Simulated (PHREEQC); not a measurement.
Consider water at 20 °C with 14 mmol/kgw H2SO4, 5.8 mmol/kgw FeSO4 and 0.37 mmol/kgw Fe2(SO4)3. Closed to the air; pH follows from the charge balance.

Computed with PHREEQC (ion-association model, phreeqc.dat).

### Question
Give the saturation index SI = log(IAP/K) of Fe(OH)3(a) (Fe(OH)3), Hematite (Fe2O3), before anything precipitates. Which could form?

### Answer
Fe(OH)3(a) -4.54; Hematite +4.33. Supersaturated: Hematite. (pH 1.78.)
